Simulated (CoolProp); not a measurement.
R1234ze(E) at 288.1 K and 0.18 MPa is throttled through a valve to 0.0675 MPa with no heat exchange. Each further row changes one setting.

Model: reference Helmholtz-energy equation of state, Thol 2016, in CoolProp.

```tsv
case	temperature change (K)	final density (kg/m³)
as stated	-2.6	(withheld)
outlet pressure 0.0203 MPa	-3.6	0.984
outlet pressure 0.0878 MPa	(withheld)	(withheld)
```

Some entries are withheld; supply them.


- as stated, final density (kg/m³): 3.30
- outlet pressure 0.0878 MPa, temperature change (K): -2.1
- outlet pressure 0.0878 MPa, final density (kg/m³): 4.31
